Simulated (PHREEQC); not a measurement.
Part of a PHREEQC output (ion-association model, phreeqc.dat) (species under 1e-09 mol/kgw left out):

```
Initial solution 1.

-----------------------------Solution composition------------------------------

	Elements           Molality       Moles

	Cl                6.300e-01   6.300e-01
	Cu(2)             2.000e-01   2.000e-01
	K                 2.300e-01   2.300e-01

----------------------------Description of solution----------------------------

                                       pH  =   4.030      Charge balance
                                       pe  =   4.000
    Specific Conductance (µS/cm,  45°C)  = 65815
                        Density (g/cm³)  =   1.02368
                               Volume (L)  =   1.01989
                        Activity of water  =   0.984
                 Ionic strength (mol/kgw)  =   6.325e-01
                       Mass of water (kg)  =   1.000e+00
                 Total alkalinity (eq/kg)  =  -1.485e-14
                       Temperature (°C)  =  45.00
                  Electrical balance (eq)  =  -2.501e-13
 Percent error, 100*(Cat-|An|)/(Cat+|An|)  =  -0.00
                               Iterations  =   8
                                  Total H  = 1.110127e+02
                                  Total O  = 5.550634e+01

----------------------------Distribution of species----------------------------

                                               Log       Log       Log    mole V
   Species          Molality    Activity  Molality  Activity     Gamma  cm³/mol

   H+              1.243e-04   9.330e-05    -3.905    -4.030    -0.125      0.00
   H2O             5.551e+01   9.837e-01     1.744    -0.007     0.000     18.19
Cl            6.300e-01
   Cl-             5.263e-01   3.289e-01    -0.279    -0.483    -0.204     19.08
   CuCl+           8.398e-02   5.241e-02    -1.076    -1.281    -0.205     -1.88
   CuCl2           9.800e-03   1.134e-02    -2.009    -1.946     0.063     49.01
   CuCl3-          2.955e-05   1.844e-05    -4.530    -4.734    -0.205     (0)
   CuCl4-2         2.495e-07   4.690e-08    -6.603    -7.329    -0.726     (0)
Cu(2)         2.000e-01
   Cu+2            1.061e-01   2.365e-02    -0.974    -1.626    -0.652    -25.46
   CuCl+           8.398e-02   5.241e-02    -1.076    -1.281    -0.205     -1.88
   CuCl2           9.800e-03   1.134e-02    -2.009    -1.946     0.063     49.01
   Cu2(OH)2+2      6.012e-05   1.749e-05    -4.221    -4.757    -0.536     (0)
   CuCl3-          2.955e-05   1.844e-05    -4.530    -4.734    -0.205     (0)
   CuOH+           3.996e-06   2.494e-06    -5.398    -5.603    -0.205     (0)
   CuCl4-2         2.495e-07   4.690e-08    -6.603    -7.329    -0.726     (0)
   Cu(OH)2         4.749e-08   5.494e-08    -7.323    -7.260     0.063     (0)
K             2.300e-01
   K+              2.300e-01   1.420e-01    -0.638    -0.848    -0.209     10.14

------------------------------Saturation indices-------------------------------

  Phase               SI** log IAP   log K(318 K,   1 atm)

  H2(g)           -16.16    -19.29   -3.13  H2
  H2O(g)           -1.03     -0.01    1.03  H2O
  O2(g)           -44.75    -47.76   -3.01  O2
  Sylvite          -2.32     -1.33    0.99  KCl

**For a gas, SI = log10(fugacity). Fugacity = pressure * phi / 1 atm.
  For ideal gases, phi = 1.
```

Question: What share of the Cu does its main species hold, and what mean charge does dissolved Cu carry?

Answer: Cu+2 holds 53 % of the Cu; over all its species the charge per Cu is 1.48.

This is a speciation only: nothing precipitates in the calculation. Away from 25 °C the constants follow the database's enthalpies or fits; those with neither stay at their 25 °C values. Rows of some solids may be left out of the saturation table. The pe isn't typed and stays at its default of 4, so the indices of metals, sulfur and redox gases mean little. The printed conductance leaves out ions that have no diffusion coefficient in the database. Solids whose constants lack an enthalpy keep their 25 °C log K in the table.
